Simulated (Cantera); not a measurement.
Input: 1 mol Si, 0.019 mol N2O, 38 mol N2, 0.091 mol O2, held at 0.0133 bar.

These are equilibrium values from Cantera (NASA tables, ideal gas, pure condensed phases), not measurements of a reactor. Candidate condensed phases: Si, SiO2, Si2N2O, Si3N4; 16 gas species. Mutual solubility and eutectic melting of coexisting phases are not modelled. The numbers say what is thermodynamically allowed, not how fast it happens.

Over these rows the condensed part is Si2N2O(s) + Si3N4(s). Partial pressures as log10 of bar:

| T (K) | 1000/T (1/K) | log p SiO | log p N2 |
|---|---|---|---|
| 1298 | 0.7704 | -10.02 | -1.88 |
| 1373 | 0.7283 | -8.74 | -1.88 |
| 1448 | 0.6906 | -7.60 | -1.88 |
| 1523 | 0.6566 | -6.58 | -1.88 |
| 1598 | 0.6258 | -5.65 | -1.88 |
| 1673 | 0.5977 | ? | -1.88 |

Question: Fit log p(SiO) = a + b·(1000/T) to the five rows, give the apparent enthalpy, and predict the row at 1673 K.

Answer: Means: 1000/T = 0.6943, log p = -7.718. Sxy = -0.394927, Sxx = 0.0130744, so b = -30.21 and a = -7.718 − (-30.21)×0.6943 = 13.26.
Apparent enthalpy: −19.145 × (-30.21) = 578 kJ/mol. With the condensed phases at unit activity, Si2N2O(s) = SiO(g) + 1/3 Si3N4(s) + 1/3 N2(g) links this pressure to the main gases: over the six rows their terms move log p by +0.00 in all, so the slope is close to that reaction's ΔH°. The five rows lie within 0.01 of the line.
Prediction at 1673 K: 13.26 + (-30.21)×0.5977 = -4.80. The computed value is -4.81, 0.01 from the line.
